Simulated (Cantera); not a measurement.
Input: 1 mol HMDSO, a varied amount of CO2, at 68.0 mbar.

Equilibrium computed with Cantera from the NASA thermochemical tables; the gas is ideal and each condensed phase is pure. Candidate condensed phases: C, C6H6, C7H8, C8H18, H2O, Si, SiC, SiO2; 123 gas species. The feed counts by its element totals alone. Mutual solubility and eutectic melting of coexisting phases are not modelled. The tables hold silica as quartz up to 1696 K and as liquid above; real silica turns to tridymite and cristobalite and melts near 1996 K. Kinetics and transport are ignored.

Q: What condenses at these points (T in K, n(CO2) in mol): (1748, 8.9); (1748, 4.3); (748, 2.5); (1548, 8.9); (1448, 2.1); (1348, 1.8); (1548, 3); (1148, 8.9)?

A: 
```json
[
 {"T (K)": "1748", "n(CO2) in mol": "8.9", "condensed phases": "SiO2", "Si condensed (%)": "93.6"},
 {"T (K)": "1748", "n(CO2) in mol": "4.3", "condensed phases": "SiC", "Si condensed (%)": "67.5"},
 {"T (K)": "748", "n(CO2) in mol": "2.5", "condensed phases": "C + SiO2", "Si condensed (%)": "100.0"},
 {"T (K)": "1548", "n(CO2) in mol": "8.9", "condensed phases": "SiC + SiO2", "Si condensed (%)": "97.9"},
 {"T (K)": "1448", "n(CO2) in mol": "2.1", "condensed phases": "C + SiC + SiO2", "Si condensed (%)": "99.9"},
 {"T (K)": "1348", "n(CO2) in mol": "1.8", "condensed phases": "C + SiO2", "Si condensed (%)": "100.0"},
 {"T (K)": "1548", "n(CO2) in mol": "3", "condensed phases": "C + SiC", "Si condensed (%)": "99.2"},
 {"T (K)": "1148", "n(CO2) in mol": "8.9", "condensed phases": "C + SiO2", "Si condensed (%)": "100.0"}
]
```
